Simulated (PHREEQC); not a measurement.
PHREEQC input (ion-association model, phreeqc.dat):

```
SOLUTION 1
  temp 35
  units mol/kgw
  pH 7 charge
  Br 0.102
  Ba 0.051
END
```

Output (species under 1e-08 mol/kgw left out):

```
Initial solution 1.

-----------------------------Solution composition------------------------------

	Elements           Molality       Moles

	Ba                5.100e-02   5.100e-02
	Br                1.020e-01   1.020e-01

----------------------------Description of solution----------------------------

                                       pH  =   6.812      Charge balance
                                       pe  =   4.000
    Specific Conductance (µS/cm,  35°C)  = 12863
                        Density (g/cm³)  =   1.00709
                               Volume (L)  =   1.00801
                        Activity of water  =   0.997
                 Ionic strength (mol/kgw)  =   1.530e-01
                       Mass of water (kg)  =   1.000e+00
                 Total alkalinity (eq/kg)  =   1.808e-18
                       Temperature (°C)  =  35.00
                  Electrical balance (eq)  =  -2.443e-13
 Percent error, 100*(Cat-|An|)/(Cat+|An|)  =  -0.00
                               Iterations  =   4
                                  Total H  = 1.110124e+02
                                  Total O  = 5.550622e+01

----------------------------Distribution of species----------------------------

                                               Log       Log       Log    mole V
   Species          Molality    Activity  Molality  Activity     Gamma  cm³/mol

   H+              1.913e-07   1.541e-07    -6.718    -6.812    -0.094      0.00
   OH-             1.868e-07   1.353e-07    -6.729    -6.869    -0.140     -3.31
   H2O             5.551e+01   9.974e-01     1.744    -0.001     0.000     18.12
Ba            5.100e-02
   Ba+2            5.100e-02   1.568e-02    -1.292    -1.805    -0.512    -11.31
Br            1.020e-01
   Br-             1.020e-01   7.281e-02    -0.991    -1.138    -0.146     25.25

------------------------------Saturation indices-------------------------------

  Phase               SI** log IAP   log K(308 K,   1 atm)

  H2(g)           -21.70    -24.82   -3.12  H2
  H2O(g)           -1.26     -0.00    1.26  H2O
  O2(g)           -36.67    -39.63   -2.96  O2

**For a gas, SI = log10(fugacity). Fugacity = pressure * phi / 1 atm.
  For ideal gases, phi = 1.
```

Precipitation was switched off in this run. Complexes and solids missing from the database can't appear. Rows of some solids may be left out of the saturation table. The pe isn't typed and stays at its default of 4, so the indices of metals, sulfur and redox gases mean little. Solids whose constants lack an enthalpy keep their 25 °C log K in the table.
